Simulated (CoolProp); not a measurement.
The fluid at 298.15 K and 0.591 MPa (liquid) is heated at constant pressure to 369.5 K. The same conditions are run with several fluids, on thermodynamics alone (safety and materials aside).

Model: reference Helmholtz-energy equation of state of each fluid (1-butene: Lemmon 2005; n-pentane: Thol 2019; the fluoroketone C6F12O (FK-5-1-12): McLinden 2015; water: Wagner 2002; R245ca: Zhou 2016), in CoolProp.

Task: Rank 1-butene, n-pentane, the fluoroketone C6F12O (FK-5-1-12), water, R245ca by heat (kJ/kg), highest first.

Result: 1-butene (477), water (299), R245ca (266), n-pentane (178), the fluoroketone C6F12O (FK-5-1-12) (81.1)

| fluid | final phase | final density (kg/m³) |
|---|---|---|
| 1-butene | gas | 11.8 |
| n-pentane | liquid | 542 |
| the fluoroketone C6F12O (FK-5-1-12) | liquid | 1360 |
| water | liquid | 961 |
| R245ca | gas | 29.1 |
